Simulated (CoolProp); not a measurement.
The fluid at 298.15 K and 0.537 MPa is compressed adiabatically to 3.4 MPa with isentropic efficiency 1. The same conditions are run with several fluids, on thermodynamics alone (safety and materials aside).

The numbers come from the reference Helmholtz-energy equation of state of each fluid (dry air: Lemmon 2000; CHF3 (R23): Penoncello 2003; R1132(E): Akasaka 2024; propane: Lemmon 2009; hydrogen chloride: Thol 2018) in CoolProp. Blends and air are pseudo-pure fits.

Question: Rank dry air, CHF3 (R23), R1132(E), propane, hydrogen chloride by work (kJ/kg), highest first.

Answer: dry air (209), hydrogen chloride (160), propane (95.8), R1132(E) (73.1), CHF3 (R23) (71.4)

```json
[
 {"fluid": "dry air", "final temperature (K)": "504.2", "final density (kg/m³)": "23.2"},
 {"fluid": "CHF3 (R23)", "final temperature (K)": "402.0", "final density (kg/m³)": "78.1"},
 {"fluid": "R1132(E)", "final temperature (K)": "392.2", "final density (kg/m³)": "80.0"},
 {"fluid": "propane", "final temperature (K)": "382.1", "final density (kg/m³)": "68.2"},
 {"fluid": "hydrogen chloride", "final temperature (K)": "507.8", "final density (kg/m³)": "30.4"}
]
```
